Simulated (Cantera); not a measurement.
Standard-state values (1 bar) from the NASA 1993 polynomials, evaluated with Cantera. Values are per mole of reaction as written; species without (g) are pure solids or liquids, kept so even where they would boil at 1 bar. TiC, TiO: taken at fixed stoichiometry.

O3(g) + 3 TiO(g) = 3 TiO2, with ΔH° = -3139.2 kJ and ΔS° = -788.3 J/K at 300 K.

Q: How far is the shortcut ΔG° ≈ ΔH°(300 K) − T·ΔS°(300 K) from the full temperature-dependent value at 1650, 1675, 1700, 1725, 1750, 1775 K?

A: 
| T (K) | shortcut (kJ) | full (kJ) | difference (kJ) | difference in log10 K |
|---|---|---|---|---|
| 1650 | -1838.5 | -1908.0 | 69.5 | -2.20 |
| 1675 | -1818.8 | -1890.4 | 71.6 | -2.23 |
| 1700 | -1799.1 | -1872.9 | 73.8 | -2.27 |
| 1725 | -1779.4 | -1855.4 | 76.0 | -2.30 |
| 1750 | -1759.7 | -1837.9 | 78.2 | -2.34 |
| 1775 | -1739.9 | -1820.4 | 80.5 | -2.37 |
The shortcut ignores the heat-capacity change of the reaction.
